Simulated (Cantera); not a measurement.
Standard-state values (1 bar) from the NASA 1993 polynomials, evaluated with Cantera. Values are per mole of reaction as written; species without (g) are pure solids or liquids, kept so even where they would boil at 1 bar.

6 AlN + O3(g) → 3 N2O(g) + 6 Al

| T (K) | ΔH° (kJ) | ΔS° (J/K) | ΔG° (kJ) | log10 K |
|---|---|---|---|---|
| 1300 | 2085.7 | 557.2 | 1361.3 | -54.70 |
| 1450 | … | … | … | … |
| 1600 | 2087.5 | 558.5 | 1193.9 | -38.98 |
| 1750 | … | … | … | … |
| 1900 | … | … | … | … |
| 2050 | 2087.9 | 558.8 | 942.4 | -24.01 |

Some entries are withheld; supply them.


- 1450, ΔH° (kJ): 2086.7
- 1450, ΔS° (J/K): 558.0
- 1450, ΔG° (kJ): 1277.6
- 1450, log10 K: -46.02
- 1750, ΔH° (kJ): 2088.0
- 1750, ΔS° (J/K): 558.8
- 1750, ΔG° (kJ): 1110.1
- 1750, log10 K: -33.13
- 1900, ΔH° (kJ): 2088.1
- 1900, ΔS° (J/K): 558.9
- 1900, ΔG° (kJ): 1026.2
- 1900, log10 K: -28.21
